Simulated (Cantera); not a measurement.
**Premixed flame**

A freely propagating, adiabatic, planar premixed flame of C2H6 : O2 : N2 = 0.77 : 3.72 : 14 (molar parts), equivalence ratio 0.72, unburnt at 300 K and 0.987 atm; mixture-averaged transport, grid criteria slope 0.08 and curve 0.16, no radiation.

Model: GRI-Mech 3.0 (53 species, 325 reactions), integrated in Cantera. Burning velocities carry a grid error of a few per cent, more on coarse grids.

```csv
z (mm),T (K),u (m/s),x C2H6,x O2,x CH2CO,x H,x HCN,x CH3
-1.53,300,0.262,0.0416,0.201,<1e-8,<1e-8,<1e-8,<1e-8
-1.02,302,0.264,0.0416,0.201,6.42e-8,<1e-8,<1e-8,<1e-8
-0.767,312,0.272,0.0415,0.200,6.24e-7,<1e-8,<1e-8,<1e-8
-0.511,384,0.337,0.0403,0.194,1.15e-5,<1e-8,<1e-8,<1e-8
-0.256,775,0.691,0.0289,0.160,0.000164,2.16e-6,5.83e-8,9.60e-6
-0.128,1148,1.04,0.0133,0.125,0.000439,8.16e-5,1.30e-7,0.000414
0,1504,1.37,0.000918,0.0872,0.000538,0.00100,2.27e-7,0.000617
0.128,1639,1.49,1.58e-6,0.0688,6.92e-5,0.00208,1.45e-7,1.95e-5
0.256,1697,1.53,<1e-8,0.0626,2.64e-6,0.00224,4.55e-8,5.91e-7
0.511,1769,1.59,<1e-8,0.0581,<1e-8,0.00170,<1e-8,<1e-8
1.02,1839,1.65,<1e-8,0.0555,<1e-8,0.000802,<1e-8,<1e-8
2.04,1889,1.69,<1e-8,0.0542,<1e-8,0.000242,<1e-8,<1e-8
4.09,1914,1.71,<1e-8,0.0536,<1e-8,5.54e-5,<1e-8,<1e-8
```
x: mole fraction of selected species; z is measured from the peak of heat release.

| Property | Result |
|---|---|
| laminar burning velocity | 26.1 cm/s |
| thermal thickness | 0.511 mm |
| peak x(CH2CO) | 0.000612 |
| peak x(H) | 0.00226 |
| peak x(HCN) | 2.31e-7 |
| peak x(CH3) | 0.000916 |
